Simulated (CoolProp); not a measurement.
A single-stage vapour-compression cycle with the fluid: evaporating at 232.15 K (dew point), condensing at 288.15 K (bubble point), superheat 10 K, subcooling 8 K, compressor efficiency 0.9, no pressure losses. The same conditions are run with several fluids, on thermodynamics alone (safety and materials aside).

Model: reference Helmholtz-energy equation of state of each fluid (carbonyl sulfide: Lemmon 2006; cis-2-butene: Lemmon 2005; C3F8 (R218): Lemmon 2006; hydrogen sulfide: Lemmon 2006; R143a: Lemmon and Jacobsen 2000; CHF3 (R23): Penoncello 2003), in CoolProp.

**Question.** Rank carbonyl sulfide, cis-2-butene, C3F8 (R218), hydrogen sulfide, R143a, CHF3 (R23) by cooling COP, highest first.

**Answer.** cis-2-butene (3.23), carbonyl sulfide (3.06), R143a (3.01), hydrogen sulfide (2.96), C3F8 (R218) (2.72), CHF3 (R23) (2.54)

```
fluid             pressure ratio  discharge temperature (K)  refrigerating effect (kJ/kg)  volumetric capacity (kJ/m³)
----------------  --------------  -------------------------  ----------------------------  ---------------------------
carbonyl sulfide            6.52                      368.1                           250                         1170
cis-2-butene                12.3                      327.0                           367                          128
C3F8 (R218)                 7.87                      288.1                          64.5                          523
hydrogen sulfide            6.36                      396.1                           435                         1880
R143a                       7.14                      315.6                           162                          963
CHF3 (R23)                  5.40                      339.4                           135                         3640
```

The compression ends wet for: C3F8 (R218).
